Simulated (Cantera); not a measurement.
Mixture: C2H4 : O2 : N2 = 1 : 2.14 : 8.06 (molar parts), at 308 Torr, adiabatic and at constant volume. Ignition delay is the time to a rise of 400 K.

Model: GRI-Mech 3.0 (53 species, 325 reactions), integrated in Cantera. GRI-Mech 3.0 was tuned for natural gas; its chemistry of ethylene as a main component is partial and can be far from experiment. Where the delays flatten at high temperature, the 400 K rule measures the pace of heat release, not the induction time.

What does this change do: pressure from 308 Torr to 3900 Torr?


| quantity | before | after |
|---|---|---|
| delay at 1300 K | 0.186 ms | 78.0 µs |
| delay at 1450 K | 78.6 µs | 10.3 µs |
| delay at 1600 K | 43.7 µs | 4.31 µs |
| delay at 1750 K | 27.8 µs | 2.49 µs |
| delay at 1900 K | 19.1 µs | 1.64 µs |
| apparent activation energy between 1750 and 1900 K | 69 kJ/mol | 76 kJ/mol |

What does this change do: constant pressure in place of constant volume?


```csv
quantity,before,after
delay at 1300 K,0.186 ms,0.194 ms
delay at 1450 K,78.6 µs,83.2 µs
delay at 1600 K,43.7 µs,46.9 µs
delay at 1750 K,27.8 µs,30.2 µs
delay at 1900 K,19.1 µs,20.9 µs
apparent activation energy between 1750 and 1900 K,69 kJ/mol,68 kJ/mol
```
